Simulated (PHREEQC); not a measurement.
PHREEQC input (ion-association model, phreeqc.dat):

```
SOLUTION 1
  temp 80
  units mmol/kgw
  pH 7 charge
END
USE solution 1
INCREMENTAL_REACTIONS true
KINETICS 1
  Quartz
    -formula SiO2
    -m0 0.15
    -parms 0.34 1
  -steps 10000 5800 9300 14700 23300 36900 58000 93000 147000 233000 369000 580000 930000 1.47e+06 2.33e+06 3.69e+06
  -cvode true
EQUILIBRIUM_PHASES 1
  CO2(g) -2.5 10
  O2(g) -0.68 10
SELECTED_OUTPUT 1
  -reset false
  -pH true
  -pe true
  -ionic_strength true
  -water true
  -kinetic_reactants Quartz
  -totals C Si C(-4) C(4)
  -molalities H+ H4SiO4 CO3-2 OH- O2 HCO3- CO2 (CO2)2 H3SiO4- H2SiO4-2
  -saturation_indices Quartz SiO2(a)
PRINT
  -reset false
END
```

Selected output (columns that matter, 15 of 16 rows; time (s) added in front):

```
time (s)	pH	mu	Si	m_H+	m_H4SiO4	m_OH-	m_HCO3-	si_Quartz	si_SiO2(a)	dk_Quartz
10000	5.3654	4.3231e-06	2.9566e-09	4.323e-06	2.9562e-09	5.9955e-08	4.2629e-06	-5.2326	-6.1993	-2.9566e-09
15800	5.3654	4.3231e-06	4.6715e-09	4.323e-06	4.6708e-09	5.9955e-08	4.2629e-06	-5.034	-6.0007	-1.7148e-09
25100	5.3654	4.3231e-06	7.4211e-09	4.323e-06	7.4201e-09	5.9955e-08	4.2629e-06	-4.8329	-5.7996	-2.7496e-09
39800	5.3654	4.3231e-06	1.1767e-08	4.323e-06	1.1766e-08	5.9955e-08	4.2629e-06	-4.6327	-5.5994	-4.3462e-09
63100	5.3654	4.3231e-06	1.8656e-08	4.323e-06	1.8653e-08	5.9955e-08	4.2629e-06	-4.4326	-5.3993	-6.8887e-09
100000	5.3654	4.3231e-06	2.9565e-08	4.323e-06	2.9561e-08	5.9954e-08	4.2629e-06	-4.2326	-5.1993	-1.0909e-08
158000	5.3654	4.3231e-06	4.6712e-08	4.323e-06	4.6706e-08	5.9954e-08	4.2629e-06	-4.034	-5.0007	-1.7147e-08
398000	5.3654	4.3231e-06	1.1766e-07	4.323e-06	1.1764e-07	5.9954e-08	4.2629e-06	-3.6328	-4.5995	-4.3452e-08
631000	5.3654	4.3231e-06	1.8652e-07	4.323e-06	1.8649e-07	5.9954e-08	4.2629e-06	-3.4327	-4.3994	-6.8862e-08
1e+06	5.3654	4.3231e-06	2.9555e-07	4.323e-06	2.9551e-07	5.9954e-08	4.2629e-06	-3.2328	-4.1995	-1.0903e-07
1.58e+06	5.3654	4.3231e-06	4.6688e-07	4.323e-06	4.6681e-07	5.9954e-08	4.2629e-06	-3.0342	-4.0009	-1.7133e-07
2.51e+06	5.3654	4.3231e-06	7.4146e-07	4.3231e-06	7.4136e-07	5.9954e-08	4.2629e-06	-2.8333	-3.8	-2.7459e-07
3.98e+06	5.3654	4.3232e-06	1.1752e-06	4.3231e-06	1.175e-06	5.9953e-08	4.2628e-06	-2.6333	-3.6	-4.3372e-07
6.31e+06	5.3654	4.3232e-06	1.8619e-06	4.3231e-06	1.8616e-06	5.9953e-08	4.2628e-06	-2.4335	-3.4002	-6.8669e-07
1e+07	5.3654	4.3233e-06	2.9474e-06	4.3232e-06	2.947e-06	5.9952e-08	4.2627e-06	-2.234	-3.2007	-1.0856e-06
```

Complexes and solids missing from the database can't appear. Away from 25 °C the constants follow the database's enthalpies or fits; those with neither stay at their 25 °C values.
